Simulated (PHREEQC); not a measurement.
Part of a PHREEQC output (ion-association model, phreeqc.dat) (species under 1e-09 mol/kgw left out):

```
Initial solution 1.

-----------------------------Solution composition------------------------------

	Elements           Molality       Moles

	B                 7.000e-05   7.000e-05
	C(4)              1.200e-01   1.200e-01
	Fe(3)             2.000e-04   2.000e-04
	K                 2.400e-01   2.400e-01
	N(5)              6.000e-04   6.000e-04

----------------------------Description of solution----------------------------

                                       pH  =  11.332      Charge balance
                                       pe  =   4.000
    Specific Conductance (µS/cm,  25°C)  = 22928
                        Density (g/cm³)  =   1.01165
                               Volume (L)  =   1.00501
                        Activity of water  =   0.994
                 Ionic strength (mol/kgw)  =   3.559e-01
                       Mass of water (kg)  =   1.000e+00
                 Total alkalinity (eq/kg)  =   2.396e-01
                       Total CO2 (mol/kg)  =   1.200e-01
                       Temperature (°C)  =  25.00
                  Electrical balance (eq)  =   6.632e-14
 Percent error, 100*(Cat-|An|)/(Cat+|An|)  =   0.00
                               Iterations  =  10
                                  Total H  = 1.110208e+02
                                  Total O  = 5.587230e+01

----------------------------Distribution of species----------------------------

                                               Log       Log       Log    mole V
   Species          Molality    Activity  Molality  Activity     Gamma  cm³/mol

   OH-             3.274e-03   2.161e-03    -2.485    -2.665    -0.180     -3.19
   H2O             5.551e+01   9.938e-01     1.744    -0.003     0.000     18.07
B             7.000e-05
   H2BO3-          6.962e-05   5.089e-05    -4.157    -4.293    -0.136     (0)
   H3BO3           3.793e-07   4.117e-07    -6.421    -6.385     0.036     39.23
C(4)          1.200e-01
   CO3-2           1.159e-01   2.969e-02    -0.936    -1.527    -0.591     -2.97
   HCO3-           4.143e-03   2.947e-03    -2.383    -2.531    -0.148     26.03
   CO2             2.860e-08   3.104e-08    -7.544    -7.508     0.036     34.43
Fe(3)         2.000e-04
   Fe(OH)4-        1.993e-04   1.418e-04    -3.700    -3.848    -0.148     (0)
   Fe(OH)3         6.712e-07   7.285e-07    -6.173    -6.138     0.036     (0)
K             2.400e-01
   K+              2.400e-01   1.604e-01    -0.620    -0.795    -0.175      9.46
N(5)          6.000e-04
   NO3-            6.000e-04   3.860e-04    -3.222    -3.413    -0.192     30.05

------------------------------Saturation indices-------------------------------

  Phase               SI** log IAP   log K(298 K,   1 atm)

  CO2(g)           -6.04     -7.51   -1.47  CO2
  Fe(OH)3(a)        1.53      6.42    4.89  Fe(OH)3
  Goethite          7.43      6.43   -1.00  FeOOH
  H2(g)           -30.71    -33.81   -3.10  H2
  H2O(g)           -1.51     -0.00    1.50  H2O
  Hematite         16.86     12.85   -4.01  Fe2O3
  O2(g)           -21.86    -24.76   -2.89  O2

**For a gas, SI = log10(fugacity). Fugacity = pressure * phi / 1 atm.
  For ideal gases, phi = 1.
```

What share of the C does its main species hold, and what mean charge does dissolved C carry?

CO3-2 holds 97 % of the C; over all its species the charge per C is -1.97.

Precipitation was switched off in this run. Saturation is exceeded, for instance for Fe(OH)3(a), Hematite (slow to form); the values hold only as long as no solid forms. Complexes and solids missing from the database can't appear. Rows of some solids may be left out of the saturation table. The pe isn't typed and stays at its default of 4, so the indices of metals, sulfur and redox gases mean little.
